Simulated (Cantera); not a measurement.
An isothermal, constant-pressure homogeneous reactor starts with C₂H₆ : O₂ : N₂ = 0.0051 : 0.0084 : 1 (molar parts), equivalence ratio 2.1, at 1600 K and 10500 Torr.

Cantera simulation using GRI-Mech 3.0 (53 species, 325 reactions); the numbers are that mechanism's predictions, not measurements. The pressure lies above the range GRI-Mech 3.0 was tuned for (to about 10 atm).

Task: Predict: x(C₂H₆) at 2.00 s; x(CO) at 2.00 s; x(NO) at 2.00 s; x(C₂H₂) at 2.00 s; x(CH₄) at 2.00 s.

Result: 
```json
{
  "x(C₂H₆) at 2.00 s": "4.04e-8 (gas-phase equilibrium <1e-12)",
  "x(CO) at 2.00 s": "0.00685 (gas-phase equilibrium 0.00851)",
  "x(NO) at 2.00 s": "2.21e-8 (gas-phase equilibrium 4.25e-9)",
  "x(C₂H₂) at 2.00 s": "0.000525 (gas-phase equilibrium <1e-12)",
  "x(CH₄) at 2.00 s": "0.000278 (gas-phase equilibrium 4.54e-10)"
}
```
